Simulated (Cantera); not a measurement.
Feed: 1 mol Si, 0.21 mol H₂O, 13 mol N₂, equilibrated at 1000 Pa.

Cantera equilibrium calculation (NASA polynomials, part measured and part estimated; ideal gas, pure solids and liquids). Candidate condensed phases: H₂O, Si, SiO₂, Si₂N₂O, Si₃N₄; 35 gas species. Mutual solubility and eutectic melting of coexisting phases are not modelled. The numbers say what is thermodynamically allowed, not how fast it happens.

Over these rows the condensed part is Si₂N₂O(s) + Si₃N₄(s). Partial pressures as log10 of bar:

```
T (K)  1000/T (1/K)  log p SiO  log p N₂  log p H₂
-----  ------------  ---------  --------  --------
1525         0.6557      -6.51     -2.01     -3.78
1550         0.6452          ?     -2.01     -3.78
1575         0.6349      -5.88     -2.01     -3.78
1600         0.6250      -5.58     -2.01     -3.78
1625         0.6154      -5.29     -2.01     -3.78
1650         0.6061      -5.01     -2.01     -3.78
```

**Question.** Fit log p(SiO) = a + b·(1000/T) to the five rows, give the apparent enthalpy, and predict the row at 1550 K.

**Answer.** Means: 1000/T = 0.6274, log p = -5.654. Sxy = -0.044183, Sxx = 0.0014606, so b = -30.25 and a = -5.654 − (-30.25)×0.6274 = 13.33.
Apparent enthalpy: −19.145 × (-30.25) = 579 kJ/mol. With the condensed phases at unit activity, Si₂N₂O(s) = SiO(g) + 1/3 Si₃N₄(s) + 1/3 N₂(g) links this pressure to the main gases: over the six rows their terms move log p by +0.00 in all, so the slope is close to that reaction's ΔH°. The five rows lie within 0.01 of the line.
Prediction at 1550 K: 13.33 + (-30.25)×0.6452 = -6.19. The computed value is -6.19, 0.00 from the line.
